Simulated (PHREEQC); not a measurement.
Part of a PHREEQC output (ion-association model, phreeqc.dat) (species under 1e-09 mol/kgw left out):

```
Initial solution 1.

-----------------------------Solution composition------------------------------

	Elements           Molality       Moles

	C(4)              5.400e-03   5.400e-03
	K                 1.200e-01   1.200e-01
	Na                1.093e-02   1.093e-02
	Si                6.500e-05   6.500e-05

----------------------------Description of solution----------------------------

                                       pH  =  11.351      Charge balance
                                       pe  =   4.000
    Specific Conductance (µS/cm,  80°C)  = 65190
                        Density (g/cm³)  =   0.99967
                               Volume (L)  =   1.00765
                        Activity of water  =   0.996
                 Ionic strength (mol/kgw)  =   1.326e-01
                       Mass of water (kg)  =   1.000e+00
                 Total alkalinity (eq/kg)  =   1.309e-01
                       Total CO2 (mol/kg)  =   5.400e-03
                       Temperature (°C)  =  80.00
                           Pressure (atm)  = 500.00
                  Electrical balance (eq)  =  -3.331e-16
 Percent error, 100*(Cat-|An|)/(Cat+|An|)  =  -0.00
                               Iterations  =  10
                                  Total H  = 1.111327e+02
                                  Total O  = 5.564277e+01

----------------------------Distribution of species----------------------------

                                               Log       Log       Log    mole V
   Species          Molality    Activity  Molality  Activity     Gamma  cm³/mol

   OH-             1.201e-01   8.676e-02    -0.920    -1.062    -0.141     -5.65
   H2O             5.551e+01   9.957e-01     1.744    -0.002     0.000     18.14
C(4)          5.400e-03
   CO3-2           3.488e-03   1.140e-03    -2.457    -2.943    -0.485     -2.54
   NaCO3-          1.858e-03   1.391e-03    -2.731    -2.857    -0.126      3.93
   HCO3-           5.390e-05   4.076e-05    -4.268    -4.390    -0.121     27.06
   NaHCO3          1.858e-07   1.916e-07    -6.731    -6.718     0.013      1.80
K             1.200e-01
   K+              1.200e-01   8.710e-02    -0.921    -1.060    -0.139     11.26
Na            1.093e-02
   Na+             9.072e-03   6.825e-03    -2.042    -2.166    -0.124      1.77
   NaCO3-          1.858e-03   1.391e-03    -2.731    -2.857    -0.126      3.93
   NaHCO3          1.858e-07   1.916e-07    -6.731    -6.718     0.013      1.80
O(0)          1.067e-09
Si            6.500e-05
   H3SiO4-         3.705e-05   2.713e-05    -4.431    -4.567    -0.135     28.96
   H2SiO4-2        2.781e-05   9.094e-06    -4.556    -5.041    -0.485     (0)
   H4SiO4          1.406e-07   1.449e-07    -6.852    -6.839     0.013     49.57

------------------------------Saturation indices-------------------------------

  Phase               SI** log IAP   log K(353 K, 500 atm)

  Chalcedony       -3.90     -6.84   -2.94  SiO2
  CO2(g)           -7.44     -9.61   -2.17  CO2
  H2(g)           -30.92    -34.27   -3.34  H2
  H2O(g)           -0.20     -0.00    0.20  H2O
  O2(g)            -5.92     -9.26   -3.34  O2
  Quartz           -3.61     -6.84   -3.23  SiO2
  SiO2(a)          -4.41     -6.84   -2.43  SiO2

**For a gas, SI = log10(fugacity). Fugacity = pressure * phi / 1 atm.
  For ideal gases, phi = 1.
```

What share of the C does its main species hold, and what mean charge does dissolved C carry?

CO3-2 holds 65 % of the C; over all its species the charge per C is -1.65.

No solid was allowed to form. Under pressure, the constants of complexes without a molar volume in the database are unreliable. Constants without temperature data keep their 25 °C values here. Rows of some solids may be left out of the saturation table. The pe isn't typed and stays at its default of 4, so the indices of metals, sulfur and redox gases mean little. Solids whose constants lack an enthalpy keep their 25 °C log K in the table. Solids without a molar volume get a wrong pressure term in the table.
